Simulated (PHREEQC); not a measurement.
Predominance of Fe at 25 °C: total Fe 3e-08 mol/kgw, in an inert sodium salt; pH is set by adding NaOH or an inert acid, and the ionic strength runs from 0.0010 to 0.14 mol/kgw over the map. No CO2 enters from the air. The second axis is pe, inside the stability field of water, with full redox equilibrium. Only these solids could form: Hematite, Magnetite.  Each point names the form that holds most of the Fe.

Computed with PHREEQC (ion-association model, wateq4f.dat).

### Question
Which form predominates at each of these points? (1) pH 1, pe 1 (Eh 0.06 V); (2) pH 7, pe 8 (Eh 0.47 V); (3) pH 6, pe 10 (Eh 0.59 V); (4) pH 13, pe -11 (Eh -0.65 V); (5) pH 1, pe 16 (Eh 0.95 V).

### Answer
(1) Fe+2; (2) Hematite (solid); (3) Hematite (solid); (4) Magnetite (solid); (5) Fe+3.

Phases and species missing from the database can't appear, and slow reactions may keep a real system off this map.  Solid Fe(OH)2 and iron metal are not in the database.
